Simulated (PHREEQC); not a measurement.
Spent oxide etchant: speciation

Consider water at 20 °C with 0.0076 mol HF, 0.00017 mol (NH4)2SiF6 and 0.0003 mol HCl per kg of water. Closed to the air; pH follows from the charge balance.

Model: ion-association model, phreeqc.dat, run in PHREEQC.

Question: Give the saturation index SI = log(IAP/K) of Chalcedony (SiO2), SiO2(a) (SiO2), Quartz (SiO2), before anything precipitates. Which could form?

Answer: Chalcedony -3.61; SiO2(a) -4.46; Quartz -3.16. All of them are undersaturated. (pH 2.66.)

SiF6-2 is the database's only silicon fluoride.

A positive SI says that a solid can form, not how fast.
